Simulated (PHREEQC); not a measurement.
Part of a PHREEQC output (ion-association model, phreeqc.dat) (species under 1e-09 mol/kgw left out):

```
Initial solution 1.

-----------------------------Solution composition------------------------------

	Elements           Molality       Moles

	Cl                9.930e-02   9.930e-02
	Fe(2)             4.600e-02   4.600e-02
	S(-2)             4.500e-04   4.500e-04

----------------------------Description of solution----------------------------

                                       pH  =   2.227      Charge balance
                                       pe  =   4.000
    Specific Conductance (µS/cm,  20°C)  = 9992
                        Density (g/cm³)  =   1.00347
                               Volume (L)  =   1.00263
                        Activity of water  =   0.997
                 Ionic strength (mol/kgw)  =   1.411e-01
                       Mass of water (kg)  =   1.000e+00
                 Total alkalinity (eq/kg)  =  -7.300e-03
                       Temperature (°C)  =  20.00
                  Electrical balance (eq)  =   9.425e-18
 Percent error, 100*(Cat-|An|)/(Cat+|An|)  =   0.00
                               Iterations  =  11
                                  Total H  = 1.110206e+02
                                  Total O  = 5.550622e+01

----------------------------Distribution of species----------------------------

                                               Log       Log       Log    mole V
   Species          Molality    Activity  Molality  Activity     Gamma  cm³/mol

   H+              7.300e-03   5.932e-03    -2.137    -2.227    -0.090      0.00
   H2O             5.551e+01   9.974e-01     1.744    -0.001     0.000     18.05
Cl            9.930e-02
   Cl-             9.721e-02   7.224e-02    -1.012    -1.141    -0.129     18.21
   FeCl+           2.094e-03   1.600e-03    -2.679    -2.796    -0.117     (0)
Fe(2)         4.600e-02
   Fe+2            4.391e-02   1.605e-02    -1.357    -1.795    -0.437    -21.71
   FeCl+           2.094e-03   1.600e-03    -2.679    -2.796    -0.117     (0)
S(-2)         4.500e-04
   H2S             4.500e-04   4.648e-04    -3.347    -3.333     0.014     37.14
   HS-             1.040e-08   7.659e-09    -7.983    -8.116    -0.133     20.66

------------------------------Saturation indices-------------------------------

  Phase               SI** log IAP   log K(293 K,   1 atm)

  FeS(ppt)         -3.77     -7.68   -3.92  FeS
  H2(g)           -12.49    -15.58   -3.09  H2
  H2O(g)           -1.63     -0.00    1.63  H2O
  H2S(g)           -2.34    -10.34   -8.00  H2S
  Mackinawite      -3.04     -7.68   -4.65  FeS
  O2(g)           -60.01    -62.86   -2.85  O2
  Pyrite           13.05     -5.57  -18.62  FeS2
  Sulfur            4.12      9.12    5.00  S

**For a gas, SI = log10(fugacity). Fugacity = pressure * phi / 1 atm.
  For ideal gases, phi = 1.
```

**Question.** What share of the Fe does its main species hold, and what mean charge does dissolved Fe carry?

**Answer.** Fe+2 holds 95 % of the Fe; over all its species the charge per Fe is 1.95.

No solid was allowed to form. Complexes and solids missing from the database can't appear. Rows of some solids may be left out of the saturation table. The pe isn't typed and stays at its default of 4, so the indices of metals, sulfur and redox gases mean little.
